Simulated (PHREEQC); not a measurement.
PHREEQC input (ion-association model, phreeqc.dat):

```
SOLUTION 1
  temp 25
  units mol/kgw
  pH 7 charge
  P 0.0019
  K 0.0019
  N(5) 0.0012
END
```

Output (species under 1e-08 mol/kgw left out):

```
Initial solution 1.

-----------------------------Solution composition------------------------------

	Elements           Molality       Moles

	K                 1.900e-03   1.900e-03
	N(5)              1.200e-03   1.200e-03
	P                 1.900e-03   1.900e-03

----------------------------Description of solution----------------------------

                                       pH  =   3.031      Charge balance
                                       pe  =   4.000
    Specific Conductance (µS/cm,  25°C)  = 597
                        Density (g/cm³)  =   0.99726
                               Volume (L)  =   1.00308
                        Activity of water  =   1.000
                 Ionic strength (mol/kgw)  =   2.883e-03
                       Mass of water (kg)  =   1.000e+00
                 Total alkalinity (eq/kg)  =  -1.200e-03
                       Temperature (°C)  =  25.00
                  Electrical balance (eq)  =   4.026e-14
 Percent error, 100*(Cat-|An|)/(Cat+|An|)  =   0.00
                               Iterations  =  10
                                  Total H  = 1.110174e+02
                                  Total O  = 5.551742e+01

----------------------------Distribution of species----------------------------

                                               Log       Log       Log    mole V
   Species          Molality    Activity  Molality  Activity     Gamma  cm³/mol

   H+              9.827e-04   9.306e-04    -3.008    -3.031    -0.024      0.00
   H2O             5.551e+01   9.999e-01     1.744    -0.000     0.000     18.07
K             1.900e-03
   K+              1.900e-03   1.791e-03    -2.721    -2.747    -0.026      9.03
N(5)          1.200e-03
   NO3-            1.200e-03   1.130e-03    -2.921    -2.947    -0.026     29.51
P             1.900e-03
   H2PO4-          1.682e-03   1.588e-03    -2.774    -2.799    -0.025     33.23
   H3PO4           2.175e-04   2.176e-04    -3.663    -3.662     0.000     47.41
   HPO4-2          1.336e-07   1.060e-07    -6.874    -6.975    -0.101      6.79

------------------------------Saturation indices-------------------------------

  Phase               SI** log IAP   log K(298 K,   1 atm)

  H2(g)           -14.11    -17.21   -3.10  H2
  H2O(g)           -1.50     -0.00    1.50  H2O
  O2(g)           -55.06    -57.96   -2.89  O2

**For a gas, SI = log10(fugacity). Fugacity = pressure * phi / 1 atm.
  For ideal gases, phi = 1.
```

This is a speciation only: nothing precipitates in the calculation. Rows of some solids may be left out of the saturation table. The pe isn't typed and stays at its default of 4, so the indices of metals, sulfur and redox gases mean little.
